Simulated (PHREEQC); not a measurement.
PHREEQC input (ion-association model, phreeqc.dat):

```
SOLUTION 1
  temp 25
  units mmol/kgw
  pH 7 charge
  S(-2) 46
  Na 59
  Cl 13
END
```

Output:

```
Initial solution 1.

-----------------------------Solution composition------------------------------

	Elements           Molality       Moles

	Cl                1.300e-02   1.300e-02
	Na                5.900e-02   5.900e-02
	S(-2)             4.600e-02   4.600e-02

----------------------------Description of solution----------------------------

                                       pH  =   9.573      Charge balance
                                       pe  =   4.000
    Specific Conductance (µS/cm,  25°C)  = 5976
                        Density (g/cm³)  =   0.99925
                               Volume (L)  =   1.00409
                        Activity of water  =   0.998
                 Ionic strength (mol/kgw)  =   5.904e-02
                       Mass of water (kg)  =   1.000e+00
                 Total alkalinity (eq/kg)  =   4.600e-02
                       Temperature (°C)  =  25.00
                  Electrical balance (eq)  =  -9.253e-14
 Percent error, 100*(Cat-|An|)/(Cat+|An|)  =  -0.00
                               Iterations  =   8
                                  Total H  = 1.110585e+02
                                  Total O  = 5.550626e+01

----------------------------Distribution of species----------------------------

                                               Log       Log       Log    mole V
   Species          Molality    Activity  Molality  Activity     Gamma  cm³/mol

   OH-             4.720e-05   3.777e-05    -4.326    -4.423    -0.097     -3.84
   H+              3.158e-10   2.675e-10    -9.501    -9.573    -0.072      0.00
   H2O             5.551e+01   9.980e-01     1.744    -0.001     0.000     18.07
Cl            1.300e-02
   Cl-             1.300e-02   1.044e-02    -1.886    -1.981    -0.095     18.27
H(0)          9.992e-31
   H2              4.996e-31   5.065e-31   -30.301   -30.295     0.006     28.61
Na            5.900e-02
   Na+             5.900e-02   4.811e-02    -1.229    -1.318    -0.089     -1.19
   NaOH            1.792e-16   1.817e-16   -15.747   -15.741     0.006     (0)
O(0)          3.194e-32
   O2              1.597e-32   1.619e-32   -31.797   -31.791     0.006     30.40
S(-2)         4.600e-02
   HS-             4.588e-02   3.671e-02    -1.338    -1.435    -0.097     20.80
   H2S             8.468e-05   8.584e-05    -4.072    -4.066     0.006     37.16
   S-2             3.748e-05   1.658e-05    -4.426    -4.781    -0.354     (0)

------------------------------Saturation indices-------------------------------

  Phase               SI** log IAP   log K(298 K,   1 atm)

  H2(g)           -27.19    -30.30   -3.10  H2
  H2O(g)           -1.50     -0.00    1.50  H2O
  H2S(g)           -3.02    -11.01   -7.99  H2S
  Halite           -4.87     -3.30    1.57  NaCl
  O2(g)           -28.90    -31.79   -2.89  O2
  Sulfur           18.20     23.08    4.88  S

**For a gas, SI = log10(fugacity). Fugacity = pressure * phi / 1 atm.
  For ideal gases, phi = 1.
```

This is a speciation only: nothing precipitates in the calculation. Complexes and solids missing from the database can't appear. Rows of some solids may be left out of the saturation table. The pe isn't typed and stays at its default of 4, so the indices of metals, sulfur and redox gases mean little.
